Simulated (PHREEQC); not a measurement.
PHREEQC input (ion-association model, wateq4f.dat):

```
SOLUTION 1
  temp 25
  units mmol/kgw
  pH 7 charge
  S(6) 1.84
  Cl 6.9
  Fe(3) 2.3
  Mn(2) 0.24
END
```

Output:

```
Initial solution 1.

-----------------------------Solution composition------------------------------

	Elements           Molality       Moles

	Cl                6.900e-03   6.900e-03
	Fe(3)             2.300e-03   2.300e-03
	Mn(2)             2.400e-04   2.400e-04
	S(6)              1.840e-03   1.840e-03

----------------------------Description of solution----------------------------

                                       pH  =   2.465      Charge balance
                                       pe  =   4.000
                        Activity of water  =   1.000
                 Ionic strength (mol/kgw)  =   1.138e-02
                       Mass of water (kg)  =   1.000e+00
                 Total alkalinity (eq/kg)  =  -7.800e-03
                       Temperature (°C)  =  25.00
                  Electrical balance (eq)  =   3.258e-14
 Percent error, 100*(Cat-|An|)/(Cat+|An|)  =   0.00
                               Iterations  =  12
                                  Total H  = 1.110171e+02
                                  Total O  = 5.551431e+01

----------------------------Distribution of species----------------------------

                                               Log       Log       Log    mole V
   Species          Molality    Activity  Molality  Activity     Gamma  cm³/mol

   H+              3.774e-03   3.431e-03    -2.423    -2.465    -0.041      0.00
   OH-             3.261e-12   2.917e-12   -11.487   -11.535    -0.048     (0)
   H2O             5.551e+01   9.998e-01     1.744    -0.000     0.000     18.07
Cl            6.900e-03
   Cl-             6.834e-03   6.115e-03    -2.165    -2.214    -0.048     (0)
   FeCl+2          5.920e-05   3.865e-05    -4.228    -4.413    -0.185     (0)
   MnCl+           4.126e-06   3.709e-06    -5.385    -5.431    -0.046     (0)
   FeCl2+          1.177e-06   1.056e-06    -5.929    -5.976    -0.047     (0)
   MnCl2           9.873e-09   9.899e-09    -8.006    -8.004     0.001     (0)
   FeCl3           6.439e-10   6.456e-10    -9.191    -9.190     0.001     (0)
   MnCl3-          1.855e-11   1.667e-11   -10.732   -10.778    -0.046     (0)
Fe(3)         2.300e-03
   FeSO4+          1.030e-03   9.255e-04    -2.987    -3.034    -0.046     (0)
   FeOH+2          6.030e-04   3.937e-04    -3.220    -3.405    -0.185     (0)
   Fe+3            4.931e-04   2.093e-04    -3.307    -3.679    -0.372     (0)
   FeCl+2          5.920e-05   3.865e-05    -4.228    -4.413    -0.185     (0)
   Fe(OH)2+        4.220e-05   3.798e-05    -4.375    -4.420    -0.046     (0)
   Fe2(OH)2+4      2.393e-05   4.172e-06    -4.621    -5.380    -0.759     (0)
   FeHSO4+2        1.316e-05   8.504e-06    -4.881    -5.070    -0.190     (0)
   Fe(SO4)2-       9.109e-06   8.167e-06    -5.041    -5.088    -0.047     (0)
   FeCl2+          1.177e-06   1.056e-06    -5.929    -5.976    -0.047     (0)
   Fe3(OH)4+5      5.074e-07   3.311e-08    -6.295    -7.480    -1.185     (0)
   Fe(OH)3         1.422e-09   1.426e-09    -8.847    -8.846     0.001     (0)
   FeCl3           6.439e-10   6.456e-10    -9.191    -9.190     0.001     (0)
   Fe(OH)4-        4.209e-16   3.788e-16   -15.376   -15.422    -0.046     (0)
H(0)          1.663e-16
   H2              8.314e-17   8.336e-17   -16.080   -16.079     0.001     (0)
Mn(2)         2.400e-04
   Mn+2            2.252e-04   1.489e-04    -3.647    -3.827    -0.180     (0)
   MnSO4           1.065e-05   1.068e-05    -4.973    -4.972     0.001     (0)
   MnCl+           4.126e-06   3.709e-06    -5.385    -5.431    -0.046     (0)
   MnCl2           9.873e-09   9.899e-09    -8.006    -8.004     0.001     (0)
   MnCl3-          1.855e-11   1.667e-11   -10.732   -10.778    -0.046     (0)
   MnOH+           1.240e-12   1.115e-12   -11.906   -11.953    -0.046     (0)
   Mn(OH)3-        6.492e-32   5.836e-32   -31.188   -31.234    -0.046     (0)
O(0)          0.000e+00
   O2              0.000e+00   0.000e+00   -60.223   -60.222     0.001     (0)
S(6)          1.840e-03
   FeSO4+          1.030e-03   9.255e-04    -2.987    -3.034    -0.046     (0)
   SO4-2           6.184e-04   4.033e-04    -3.209    -3.394    -0.186     (0)
   HSO4-           1.499e-04   1.346e-04    -3.824    -3.871    -0.047     (0)
   FeHSO4+2        1.316e-05   8.504e-06    -4.881    -5.070    -0.190     (0)
   MnSO4           1.065e-05   1.068e-05    -4.973    -4.972     0.001     (0)
   Fe(SO4)2-       9.109e-06   8.167e-06    -5.041    -5.088    -0.047     (0)

------------------------------Saturation indices-------------------------------

  Phase               SI** log IAP   log K(298 K,   1 atm)

  Birnessite      -29.57     14.03   43.60  MnO2
  Fe(OH)2.7Cl.3     5.35      2.31   -3.04  Fe(OH)2.7Cl0.3
  Fe(OH)3(a)       -1.18      3.71    4.89  Fe(OH)3
  Goethite          4.71      3.71   -1.00  FeOOH
  H2(g)           -12.93    -16.08   -3.15  H2
  H2O(g)           -1.51     -0.00    1.51  H2O
  Hausmannite     -44.80     16.23   61.03  Mn3O4
  Hematite         11.44      7.43   -4.01  Fe2O3
  JarositeH        -0.11     -5.50   -5.39  (H3O)Fe3(SO4)2(OH)6
  Maghemite         1.04      7.43    6.39  Fe2O3
  Manganite       -17.77      7.57   25.34  MnOOH
  MnCl2:4H2O      -10.96     -8.25    2.71  MnCl2:4H2O
  MnSO4            -9.89     -7.22    2.67  MnSO4
  Nsutite         -28.53     14.03   42.56  MnO2
  O2(g)           -57.33    -60.22   -2.89  O2
  Pyrochroite     -14.10      1.10   15.20  Mn(OH)2
  Pyrolusite      -27.35     14.03   41.38  MnO2

**For a gas, SI = log10(fugacity). Fugacity = pressure * phi / 1 atm.
  For ideal gases, phi = 1.
```

No solid was allowed to form. The solution is supersaturated, for example in Hematite (slow to form), Goethite (slow to form), so a real one may precipitate; this is no full list. Complexes and solids missing from the database can't appear. Rows of some solids may be left out of the saturation table. The pe isn't typed and stays at its default of 4, so the indices of metals, sulfur and redox gases mean little.
